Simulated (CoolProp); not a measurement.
A single-stage vapour-compression cycle with the fluid: evaporating at 277.15 K (dew point), condensing at 301.15 K (bubble point), superheat 0 K, subcooling 2 K, compressor efficiency 0.85, no pressure losses. The same conditions are run with several fluids, on thermodynamics alone (safety and materials aside).

Values from CoolProp's reference Helmholtz-energy equation of state of each fluid (propane: Lemmon 2009; R245fa: Akasaka 2015; cis-2-butene: Lemmon 2005; CF3OCH3 (HFE-143m): Akasaka 2012; nitrous oxide: Lemmon 2006; n-perfluorobutane: Gao 2022).

**Question.** Rank propane, R245fa, cis-2-butene, CF3OCH3 (HFE-143m), nitrous oxide, n-perfluorobutane by cooling COP, highest first.

**Answer.** cis-2-butene (9.17), R245fa (9.07), CF3OCH3 (HFE-143m) (8.81), propane (8.71), n-perfluorobutane (8.29), nitrous oxide (6.66)

| fluid | pressure ratio | discharge temperature (K) | refrigerating effect (kJ/kg) | volumetric capacity (kJ/m³) |
|---|---|---|---|---|
| propane | 1.92 | 306.7 | 311 | 3620 |
| R245fa | 2.60 | 302.5 | 174 | 666 |
| cis-2-butene | 2.30 | 308.3 | 365 | 950 |
| CF3OCH3 (HFE-143m) | 2.12 | 304.3 | 163 | 2330 |
| nitrous oxide | 1.75 | 320.6 | 166 | 15900 |
| n-perfluorobutane | 2.29 | 301.2 | 70.7 | 994 |

The compression ends wet for: n-perfluorobutane.
